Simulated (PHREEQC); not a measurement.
A made-up water analysis in mg/L, 20 °C, pH 5.65, pe 8.5:

| constituent | mg/L |
|---|---|
| Na | 4.19 |
| K | 1.36 |
| Ca | 5.53 |
| Mg | 0.942 |
| Cl | 8.99 |
| S(6) as SO4 | 8.01 |
| Alkalinity as HCO3 | 8.4 |
| Sr | 0.586 |
| Zn | 0.00535 |

Valence states are taken as typed.

Equilibrium calculation in PHREEQC: ion-association model, phreeqc.dat.

```
quantity                     before     after
-------------------------  --------  --------
CO2 (mol/kgw)              0.000730  0.000613
HSO4- (mol/kgw)             1.44e-8   4.83e-8
CO3-2 (mol/kgw)             2.89e-9   5.15e-9
MgOH+ (mol/kgw)            3.56e-11   1.86e-9
ZnOH+ (mol/kgw)            2.40e-11  6.69e-10
SI of Celestite (SrSO4)       -2.75     -2.47
SI of Gypsum (CaSO4:2H2O)     -3.49     -3.39
```

Task: Which change was made?
(A) pH from 5.65 to 6.15 at the same alkalinity
(B) temperature from 20 to 70 °C at the same typed pH
(C) Mg from 0.942 to 2.83 mg/L

Result: B, temperature from 20 to 70 °C at the same typed pH

This is a speciation only: nothing precipitates in the calculation. Constants without temperature data keep their 25 °C values here.
